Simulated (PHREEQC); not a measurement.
Make-up at 20 °C: 0.0031 mol HF, 0.01 mol NH4HF2, 4.9e-05 mol (NH4)2SiF6 and 0.0006 mol H3PO4 per kg of water. It is in equilibrium with CO2 at log p = -2 (atm). Otherwise closed; pH follows from the charge balance.

All values are PHREEQC results (ion-association model, phreeqc.dat), not measurements.

Each row changes one thing in this solution. Precipitation was switched off in this run.

```tsv
case	pH	ionic strength (mol/kgw)	HF (mol/kgw)	F- (mol/kgw)	HF2- (mol/kgw)	H3PO4 (mol/kgw)
as made	3.01	0.0112	0.0121	0.0101	0.000450	6.52e-5
0.00053 mol/kgw H2SO4 added	2.94	0.0118	0.0129	0.00927	0.000442	7.46e-5
temperature from 20 to 25 °C	3.04	0.0112	0.0122	0.01000	0.000467	6.44e-5
HF left out	3.12	0.0110	0.00936	0.00995	0.000343	5.24e-5
(NH4)2SiF6 left out	3.01	0.0111	0.0121	0.0101	0.000450	6.52e-5
temperature from 20 to 90 °C	3.54	0.0105	0.0129	0.00927	0.000493	3.96e-5
NH4HF2 from 0.01 to 0.02 mol/kgw	3.03	0.0212	0.0211	0.0190	0.00148	6.10e-5
NH4HF2 from 0.01 to 0.011 mol/kgw	3.01	0.0122	0.0130	0.0110	0.000528	6.45e-5
```

Complexes and solids missing from the database can't appear. Constants without temperature data keep their 25 °C values here. SiF6-2 is the database's only silicon fluoride.
